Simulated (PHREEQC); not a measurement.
PHREEQC input (Pitzer model, pitzer.dat):

```
SOLUTION 1
  temp 25
  units mol/kgw
  pH 7 charge
  Cl 1.51
  K 0.534
  S(6) 0.012
  Mg 0.5
END
```

Output:

```
Initial solution 1.

-----------------------------Solution composition------------------------------

	Elements           Molality       Moles

	Cl                1.510e+00   1.510e+00
	K                 5.340e-01   5.340e-01
	Mg                5.000e-01   5.000e-01
	S(6)              1.200e-02   1.200e-02

----------------------------Description of solution----------------------------

                                       pH  =   6.265      Charge balance
                                       pe  =   4.000
    Specific Conductance (µS/cm,  25°C)  = 96540
                        Density (g/cm³)  =   1.05798
                               Volume (L)  =   1.02811
                        Activity of water  =   0.957
                 Ionic strength (mol/kgw)  =   2.046e+00
                       Mass of water (kg)  =   1.000e+00
                 Total alkalinity (eq/kg)  =   1.053e-14
                       Temperature (°C)  =  25.00
                  Electrical balance (eq)  =  -2.598e-10
 Percent error, 100*(Cat-|An|)/(Cat+|An|)  =  -0.00
                               Iterations  =  11
                         Gamma iterations  =   4
                      Osmotic coefficient  =   0.96005
                         Density of water  =   0.99704
                                  Total H  = 1.110124e+02
                                  Total O  = 5.555422e+01

----------------------------Distribution of species----------------------------

                                                    MacInnes  MacInnes
                                MacInnes       Log       Log       Log    mole V
   Species          Molality    Activity  Molality  Activity     Gamma  cm³/mol

   H+              4.809e-07   5.431e-07    -6.318    -6.265     0.053      0.00
   OH-             6.313e-08   1.783e-08    -7.200    -7.749    -0.549     -0.56
   H2O             5.551e+01   9.568e-01     1.744    -0.019     0.000     18.07
Cl            1.510e+00
   Cl-             1.510e+00   8.656e-01     0.179    -0.063    -0.242     19.31
K             5.340e-01
   K+              5.340e-01   3.505e-01    -0.272    -0.455    -0.183     10.36
Mg            5.000e-01
   Mg+2            5.000e-01   1.627e-01    -0.301    -0.789    -0.487    -19.59
   MgOH+           4.468e-07   4.451e-07    -6.350    -6.352    -0.002     (0)
S(6)          1.200e-02
   SO4-2           1.200e-02   3.427e-04    -1.921    -3.465    -1.544     21.37
   HSO4-           2.908e-08   1.773e-08    -7.536    -7.751    -0.215     41.42

------------------------------Saturation indices-------------------------------

  Phase               SI** log IAP   log K(298 K,   1 atm)

  Arcanite         -2.50     -4.38   -1.88  K2SO4
  Bischofite       -5.62     -1.03    4.59  MgCl2:6H2O
  Brucite          -5.41    -16.29  -10.88  Mg(OH)2
  Carnallite       -5.97     -1.55    4.42  KMgCl3:6H2O
  Epsomite         -2.54     -4.39   -1.85  MgSO4:7H2O
  H2O(g)           -1.52     -0.02    1.50  H2O
  Hexahydrite      -2.80     -4.37   -1.57  MgSO4:6H2O
  Kainite          -4.64     -4.83   -0.19  KMgClSO4:3H2O
  Kieserite        -4.01     -4.27   -0.27  MgSO4:H2O
  Leonhardite      -3.44     -4.33   -0.89  MgSO4:4H2O
  Leonite          -4.73     -8.71   -3.98  K2Mg(SO4)2:4H2O
  MgCl2_2H2O      -15.51     -0.95   14.56  MgCl2:2H2O
  MgCl2_4H2O       -7.97     -0.99    6.98  MgCl2:4H2O
  Misenite        -54.68    -65.49  -10.81  K8H6(SO4)7
  Pentahydrite     -3.06     -4.35   -1.28  MgSO4:5H2O
  Schoenite        -4.42     -8.74   -4.33  K2Mg(SO4)2:6H2O
  Sylvite          -1.42     -0.52    0.90  KCl

**For a gas, SI = log10(fugacity). Fugacity = pressure * phi / 1 atm.
  For ideal gases, phi = 1.
```

This is a speciation only: nothing precipitates in the calculation. Rows of some solids may be left out of the saturation table. The pe isn't typed and stays at its default of 4, so the indices of metals, sulfur and redox gases mean little.
